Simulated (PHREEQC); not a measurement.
PHREEQC input (ion-association model, wateq4f.dat):

```
SOLUTION 1
  temp 25
  units mmol/kgw
  pH 7 charge
  S(6) 1.6
  Mn(2) 1.6
  Cl 1.888
  Zn 0.044
  Na 1.8
END
```

Output (species under 1e-08 mol/kgw left out):

```
Initial solution 1.

-----------------------------Solution composition------------------------------

	Elements           Molality       Moles

	Cl                1.888e-03   1.888e-03
	Mn(2)             1.600e-03   1.600e-03
	Na                1.800e-03   1.800e-03
	S(6)              1.600e-03   1.600e-03
	Zn                4.400e-05   4.400e-05

----------------------------Description of solution----------------------------

                                       pH  =   6.600      Charge balance
                                       pe  =   4.000
                        Activity of water  =   1.000
                 Ionic strength (mol/kgw)  =   7.574e-03
                       Mass of water (kg)  =   1.000e+00
                 Total alkalinity (eq/kg)  =   1.247e-18
                       Temperature (°C)  =  25.00
                  Electrical balance (eq)  =  -2.281e-17
 Percent error, 100*(Cat-|An|)/(Cat+|An|)  =  -0.00
                               Iterations  =   4
                                  Total H  = 1.110124e+02
                                  Total O  = 5.551262e+01

----------------------------Distribution of species----------------------------

                                               Log       Log       Log    mole V
   Species          Molality    Activity  Molality  Activity     Gamma  cm³/mol

   H+              2.725e-07   2.512e-07    -6.565    -6.600    -0.035      0.00
   OH-             4.373e-08   3.985e-08    -7.359    -7.400    -0.040     (0)
   H2O             5.551e+01   9.999e-01     1.744    -0.000     0.000     18.07
Cl            1.888e-03
   Cl-             1.880e-03   1.714e-03    -2.726    -2.766    -0.040     (0)
   MnCl+           7.634e-06   6.981e-06    -5.117    -5.156    -0.039     (0)
   ZnCl+           1.339e-07   1.222e-07    -6.873    -6.913    -0.040     (0)
Mn(2)         1.600e-03
   Mn+2            1.417e-03   9.998e-04    -2.849    -3.000    -0.152     (0)
   MnSO4           1.749e-04   1.752e-04    -3.757    -3.756     0.001     (0)
   MnCl+           7.634e-06   6.981e-06    -5.117    -5.156    -0.039     (0)
   MnOH+           1.119e-07   1.023e-07    -6.951    -6.990    -0.039     (0)
Na            1.800e-03
   Na+             1.791e-03   1.636e-03    -2.747    -2.786    -0.039     (0)
   NaSO4-          8.829e-06   8.081e-06    -5.054    -5.093    -0.038     (0)
S(6)          1.600e-03
   SO4-2           1.410e-03   9.853e-04    -2.851    -3.006    -0.156     (0)
   MnSO4           1.749e-04   1.752e-04    -3.757    -3.756     0.001     (0)
   NaSO4-          8.829e-06   8.081e-06    -5.054    -5.093    -0.038     (0)
   ZnSO4           6.108e-06   6.118e-06    -5.214    -5.213     0.001     (0)
   Zn(SO4)2-2      7.062e-08   4.900e-08    -7.151    -7.310    -0.159     (0)
   HSO4-           2.634e-08   2.406e-08    -7.579    -7.619    -0.039     (0)
Zn            4.400e-05
   Zn+2            3.755e-05   2.649e-05    -4.425    -4.577    -0.152     (0)
   ZnSO4           6.108e-06   6.118e-06    -5.214    -5.213     0.001     (0)
   ZnCl+           1.339e-07   1.222e-07    -6.873    -6.913    -0.040     (0)
   ZnOH+           1.267e-07   1.156e-07    -6.897    -6.937    -0.040     (0)
   Zn(SO4)2-2      7.062e-08   4.900e-08    -7.151    -7.310    -0.159     (0)

------------------------------Saturation indices-------------------------------

  Phase               SI** log IAP   log K(298 K,   1 atm)

  Bianchite        -5.82     -7.58   -1.76  ZnSO4:6H2O
  Birnessite      -12.20     31.40   43.60  MnO2
  Goslarite        -5.62     -7.58   -1.96  ZnSO4:7H2O
  H2(g)           -21.20    -24.35   -3.15  H2
  H2O(g)           -1.51     -0.00    1.51  H2O
  Halite           -7.13     -5.55    1.58  NaCl
  Hausmannite      -9.23     51.80   61.03  Mn3O4
  Manganite        -4.54     20.80   25.34  MnOOH
  Mirabilite       -7.47     -8.58   -1.11  Na2SO4:10H2O
  MnCl2:4H2O      -11.24     -8.53    2.71  MnCl2:4H2O
  MnSO4            -8.68     -6.01    2.67  MnSO4
  Nsutite         -11.16     31.40   42.56  MnO2
  O2(g)           -40.79    -43.68   -2.89  O2
  Pyrochroite      -5.00     10.20   15.20  Mn(OH)2
  Pyrolusite       -9.98     31.40   41.38  MnO2
  Thenardite       -8.40     -8.58   -0.18  Na2SO4
  Zincite(c)       -2.52      8.62   11.14  ZnO
  Zincosite       -10.59     -7.58    3.01  ZnSO4
  Zn(OH)2-a        -3.83      8.62   12.45  Zn(OH)2
  Zn(OH)2-b        -3.13      8.62   11.75  Zn(OH)2
  Zn(OH)2-c        -3.58      8.62   12.20  Zn(OH)2
  Zn(OH)2-e        -2.88      8.62   11.50  Zn(OH)2
  Zn(OH)2-g        -3.09      8.62   11.71  Zn(OH)2
  Zn2(OH)2SO4      -6.46      1.04    7.50  Zn2(OH)2SO4
  Zn2(OH)3Cl       -7.32      7.88   15.20  Zn2(OH)3Cl
  Zn3O(SO4)2      -25.56     -6.54   19.02  ZnO:2ZnSO4
  Zn4(OH)6SO4     -10.11     18.29   28.40  Zn4(OH)6SO4
  Zn5(OH)8Cl2     -14.12     24.38   38.50  Zn5(OH)8Cl2
  ZnCl2           -17.14    -10.11    7.03  ZnCl2
  ZnMetal         -38.33    -12.58   25.76  Zn
  ZnO(a)           -2.69      8.62   11.31  ZnO
  ZnSO4:H2O        -7.01     -7.58   -0.57  ZnSO4:H2O

**For a gas, SI = log10(fugacity). Fugacity = pressure * phi / 1 atm.
  For ideal gases, phi = 1.
```

No solid was allowed to form. Rows of some solids may be left out of the saturation table. The pe isn't typed and stays at its default of 4, so the indices of metals, sulfur and redox gases mean little.
